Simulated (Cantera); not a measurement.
A freely propagating, adiabatic, planar premixed flame of 7.75 % C₂H₄, 19.4 % O₂, 72.9 % N₂, equivalence ratio 1.2, unburnt at 448 K and 100000 Pa; mixture-averaged transport, grid criteria slope 0.08 and curve 0.16, no radiation.

Detailed kinetics in Cantera: GRI-Mech 3.0 (53 species, 325 reactions). GRI-Mech 3.0 was tuned for natural gas; its chemistry of ethylene as a main component is partial and can be far from experiment. Burning velocities carry a grid error of a few per cent, more on coarse grids.

Q: Predict: laminar burning velocity; thermal thickness; peak x(CH₂); peak x(HCN); peak x(HO₂).

A: 
- laminar burning velocity = 170 cm/s
- thermal thickness = 0.226 mm
- peak x(CH₂) = 0.000130
- peak x(HCN) = 1.02e-5
- peak x(HO₂) = 0.000844
